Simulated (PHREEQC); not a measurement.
PHREEQC input (ion-association model, wateq4f.dat):

```
SOLUTION_SPECIES
  PO4-3 + 3H+ = H3PO4  # constants of phreeqc.dat
    -log_k 21.721
    -delta_h -10.1 kJ
SOLUTION 1
  temp 90
  units mol/kgw
  pH 7 charge
  As(5) 0.00051
  P 0.13
  Na 0.26
  S(6) 0.00054
  Cu(2) 0.00054
END
```

Output (species under 1e-12 mol/kgw left out):

```
Initial solution 1.

-----------------------------Solution composition------------------------------

	Elements           Molality       Moles

	As(5)             5.100e-04   5.100e-04
	Cu(2)             5.400e-04   5.400e-04
	Na                2.600e-01   2.600e-01
	P                 1.300e-01   1.300e-01
	S(6)              5.400e-04   5.400e-04

----------------------------Description of solution----------------------------

                                       pH  =   8.285      Charge balance
                                       pe  =   4.000
                        Activity of water  =   0.994
                 Ionic strength (mol/kgw)  =   3.669e-01
                       Mass of water (kg)  =   1.000e+00
                 Total alkalinity (eq/kg)  =   1.295e-01
                       Temperature (°C)  =  90.00
                  Electrical balance (eq)  =   5.531e-16
 Percent error, 100*(Cat-|An|)/(Cat+|An|)  =   0.00
                               Iterations  =  10
                                  Total H  = 1.111457e+02
                                  Total O  = 5.603131e+01

----------------------------Distribution of species----------------------------

                                               Log       Log       Log    mole V
   Species          Molality    Activity  Molality  Activity     Gamma  cm³/mol

   OH-             1.143e-04   7.117e-05    -3.942    -4.148    -0.206     (0)
   H+              6.898e-09   5.183e-09    -8.161    -8.285    -0.124      0.00
   H2O             5.551e+01   9.935e-01     1.744    -0.003     0.000     18.66
As(5)         5.100e-04
   HAsO4-2         4.952e-04   1.173e-04    -3.305    -3.931    -0.625     (0)
   H2AsO4-         9.985e-06   6.967e-06    -5.001    -5.157    -0.156     (0)
   AsO4-3          4.815e-06   1.886e-07    -5.317    -6.724    -1.407     (0)
   H3AsO4          1.103e-11   1.200e-11   -10.958   -10.921     0.037     (0)
Cu(2)         5.400e-04
   Cu(OH)2         2.354e-04   2.562e-04    -3.628    -3.591     0.037     (0)
   Cu2(OH)2+2      1.511e-04   3.580e-05    -3.821    -4.446    -0.625     (0)
   Cu+2            1.436e-06   3.336e-07    -5.843    -6.477    -0.634     (0)
   CuOH+           1.000e-06   6.395e-07    -6.000    -6.194    -0.194     (0)
   CuSO4           7.066e-09   7.689e-09    -8.151    -8.114     0.037     (0)
   Cu(OH)3-        4.241e-09   2.959e-09    -8.373    -8.529    -0.156     (0)
Na            2.600e-01
   Na+             2.485e-01   1.693e-01    -0.605    -0.771    -0.167     (0)
   NaHPO4-         1.132e-02   7.692e-03    -1.946    -2.114    -0.168     (0)
   NaSO4-          1.367e-04   9.293e-05    -3.864    -4.032    -0.168     (0)
P             1.300e-01
   HPO4-2          1.163e-01   2.330e-02    -0.934    -1.633    -0.698     (0)
   NaHPO4-         1.132e-02   7.692e-03    -1.946    -2.114    -0.168     (0)
   H2PO4-          2.123e-03   1.442e-03    -2.673    -2.841    -0.168     (0)
   PO4-3           2.194e-04   5.889e-06    -3.659    -5.230    -1.571     (0)
   H3PO4           1.911e-09   2.079e-09    -8.719    -8.682     0.037     (0)
S(6)          5.400e-04
   SO4-2           4.032e-04   7.809e-05    -3.394    -4.107    -0.713     (0)
   NaSO4-          1.367e-04   9.293e-05    -3.864    -4.032    -0.168     (0)
   CuSO4           7.066e-09   7.689e-09    -8.151    -8.114     0.037     (0)
   HSO4-           3.291e-10   2.155e-10    -9.483    -9.667    -0.184     (0)

------------------------------Saturation indices-------------------------------

  Phase               SI** log IAP   log K(363 K,   1 atm)

  Antlerite         1.30      9.59    8.29  Cu3(OH)4SO4
  As2O5(cr)       -29.07    -21.83    7.24  As2O5
  Brochantite       4.34     19.68   15.34  Cu4(OH)6SO4
  Chalcanthite     -8.15    -10.60   -2.45  CuSO4:5H2O
  Cu(OH)2           3.45     10.09    6.64  Cu(OH)2
  Cu3(AsO4)2:6w     2.23    -32.90  -35.12  Cu3(AsO4)2:6H2O
  Cu3(PO4)2         6.96    -29.89  -36.85  Cu3(PO4)2
  Cu3(PO4)2:3H2O    5.22    -29.90  -35.12  Cu3(PO4)2:3H2O
  CuOCuSO4         -7.36     -0.49    6.86  CuO:CuSO4
  CuSO4           -11.21    -10.58    0.63  CuSO4
  H2(g)           -24.57    -27.95   -3.38  H2
  H2O(g)           -0.13     -0.00    0.13  H2O
  Langite           8.09     19.68   11.59  Cu4(OH)6SO4:H2O
  Mirabilite       -7.06     -5.68    1.38  Na2SO4:10H2O
  O2(g)           -16.15    -19.26   -3.11  O2
  Tenorite          4.47     10.09    5.62  CuO
  Thenardite       -5.40     -5.65   -0.25  Na2SO4

**For a gas, SI = log10(fugacity). Fugacity = pressure * phi / 1 atm.
  For ideal gases, phi = 1.
```

This is a speciation only: nothing precipitates in the calculation. The solution is supersaturated, for example in Cu(OH)2, Tenorite (slow to form), so a real one may precipitate; this is no full list. H3PO4, which wateq4f.dat lacks, is added to it with the constant of phreeqc.dat. Away from 25 °C the constants follow the database's enthalpies or fits; those with neither stay at their 25 °C values. The database has no phosphate complexes of Cu. The database has no arsenate complexes of Cu. The database's constant for dissolved Cu(OH)2 is higher than later reviews accept. Rows of some solids may be left out of the saturation table. The pe isn't typed and stays at its default of 4, so the indices of metals, sulfur and redox gases mean little. Solids whose constants lack an enthalpy keep their 25 °C log K in the table.
